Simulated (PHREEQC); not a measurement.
A made-up water analysis in mg/kgw, 25 °C, pH 6.6, pe 8.3:

| constituent | mg/kgw |
|---|---|
| Na | 0.594 |
| K | 0.00515 |
| Ca | 2.78 |
| Mg | 0.154 |
| Cl | 0.605 |
| S(6) as SO4 | 5.43 |
| Alkalinity as HCO3 | 3.16 |
| Br | 0.0303 |
| Ba | 0.114 |
| Si as SiO2 | 0.00206 |
| N(5) as NO3 | 0.116 |

Na is adjusted to close the charge balance.
Valence states are taken as typed.

Equilibrium calculation in PHREEQC: ion-association model, phreeqc.dat.

```tsv
quantity	before	after
CaSO4 (mol/kgw)	5.81e-7	7.60e-6
MgSO4 (mol/kgw)	6.97e-8	9.09e-7
CaHCO3+ (mol/kgw)	4.20e-8	6.04e-7
BaSO4 (mol/kgw)	1.93e-8	2.44e-7
SI of Barite (BaSO4)	-0.57	+0.53
SI of Quartz (SiO2)	-3.48	-2.88
```

### Question
Name the change that produced these shifts.
A) Ba from 0.114 to 0.057 mg/kgw
B) all concentrations times 4 at the same typed pH
C) pH from 6.6 to 7.6 at the same alkalinity
D) pH from 6.6 to 7.1 at the same alkalinity

### Answer
B, all concentrations times 4 at the same typed pH

Precipitation was switched off in this run. Some of these states are supersaturated (in Barite, for instance).
